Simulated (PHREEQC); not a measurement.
Part of a PHREEQC output (ion-association model, phreeqc.dat) (species under 1e-09 mol/kgw left out):

```
Initial solution 1.

-----------------------------Solution composition------------------------------

	Elements           Molality       Moles

	C(4)              1.320e-05   1.320e-05  Equilibrium with CO2(g)
	Cl                1.108e-01   1.108e-01
	Cu(2)             1.900e-04   1.900e-04
	Fe(3)             1.500e-04   1.500e-04

----------------------------Description of solution----------------------------

                                       pH  =   1.044      Charge balance
                                       pe  =   4.000
    Specific Conductance (µS/cm,  25°C)  = 38815
                        Density (g/cm³)  =   0.99907
                               Volume (L)  =   1.00499
                        Activity of water  =   0.996
                 Ionic strength (mol/kgw)  =   1.111e-01
                       Mass of water (kg)  =   1.000e+00
                 Total alkalinity (eq/kg)  =  -1.103e-01
                       Total CO2 (mol/kg)  =   1.320e-05
                       Temperature (°C)  =  25.00
                  Electrical balance (eq)  =   6.613e-15
 Percent error, 100*(Cat-|An|)/(Cat+|An|)  =   0.00
                               Iterations  =  22
                                  Total H  = 1.111224e+02
                                  Total O  = 5.550625e+01

----------------------------Distribution of species----------------------------

                                               Log       Log       Log    mole V
   Species          Molality    Activity  Molality  Activity     Gamma  cm³/mol

   H+              1.100e-01   9.032e-02    -0.959    -1.044    -0.086      0.00
   H2O             5.551e+01   9.962e-01     1.744    -0.002     0.000     18.07
C(4)          1.320e-05
   CO2             1.320e-05   1.355e-05    -4.879    -4.868     0.011     34.43
Cl            1.108e-01
   Cl-             1.107e-01   8.403e-02    -0.956    -1.076    -0.120     18.35
   FeCl+2          7.318e-05   2.660e-05    -4.136    -4.575    -0.439     (0)
   CuCl+           1.959e-05   1.492e-05    -4.708    -4.826    -0.118      0.97
   FeCl2+          1.286e-05   9.984e-06    -4.891    -5.001    -0.110     (0)
   CuCl2           6.563e-07   6.733e-07    -6.183    -6.172     0.011     31.02
   FeCl3           8.177e-08   8.389e-08    -7.087    -7.076     0.011     (0)
Cu(2)         1.900e-04
   Cu+2            1.698e-04   6.598e-05    -3.770    -4.181    -0.410    -25.92
   CuCl+           1.959e-05   1.492e-05    -4.708    -4.826    -0.118      0.97
   CuCl2           6.563e-07   6.733e-07    -6.183    -6.172     0.011     31.02
Fe(3)         1.500e-04
   FeCl+2          7.318e-05   2.660e-05    -4.136    -4.575    -0.439     (0)
   Fe+3            6.183e-05   1.048e-05    -4.209    -4.980    -0.771     (0)
   FeCl2+          1.286e-05   9.984e-06    -4.891    -5.001    -0.110     (0)
   FeOH+2          2.054e-06   7.466e-07    -5.687    -6.127    -0.439     (0)
   FeCl3           8.177e-08   8.389e-08    -7.087    -7.076     0.011     (0)
   Fe(OH)2+        3.488e-09   2.727e-09    -8.457    -8.564    -0.107     (0)

------------------------------Saturation indices-------------------------------

  Phase               SI** log IAP   log K(298 K,   1 atm)

  CO2(g)           -3.40     -4.87   -1.47  CO2	 Pressure   0.0 atm, phi 1.000
  Fe(OH)3(a)       -6.74     -1.85    4.89  Fe(OH)3
  Goethite         -0.85     -1.85   -1.00  FeOOH
  H2(g)           -10.14    -13.24   -3.10  H2
  H2O(g)           -1.50     -0.00    1.50  H2O
  Hematite          0.31     -3.70   -4.01  Fe2O3
  O2(g)           -63.01    -65.91   -2.89  O2

**For a gas, SI = log10(fugacity). Fugacity = pressure * phi / 1 atm.
  For ideal gases, phi = 1.
```

Q: What share of the Fe does its main species hold, and what mean charge does dissolved Fe carry?

A: FeCl+2 holds 49 % of the Fe; over all its species the charge per Fe is 2.33.

Precipitation was switched off in this run. The solution is supersaturated, for example in Hematite (slow to form), so a real one may precipitate; this is no full list. Rows of some solids may be left out of the saturation table. The pe isn't typed and stays at its default of 4, so the indices of metals, sulfur and redox gases mean little.
